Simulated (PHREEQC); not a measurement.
Consider water at 20 °C with 6.3 mmol/kgw H3BO3, 12 mmol/kgw Na2SO4 and 4 mmol/kgw KCl. Closed to the air; pH follows from the charge balance.

Model: Pitzer model, pitzer.dat, run in PHREEQC.

```csv
quantity,before,after
pH,5.80,5.73
B(OH)4- (mol/kgw),2.82e-6,2.16e-6
B3O3(OH)4- (mol/kgw),5.92e-9,4.43e-9
"SI of Boric_acid,s (B(OH)3)",-2.17,-2.17
```

**Question.** Name the change that produced these shifts.
(A) Na2SO4 from 0.012 to 0.12 mol/kgw
(B) Na2SO4 from 0.012 to 0.0012 mol/kgw
(C) Na2SO4 from 0.012 to 0.018 mol/kgw
(D) diluted 5-fold with water
(E) KCl left out

**Answer.** B, Na2SO4 from 0.012 to 0.0012 mol/kgw

No solid was allowed to form.
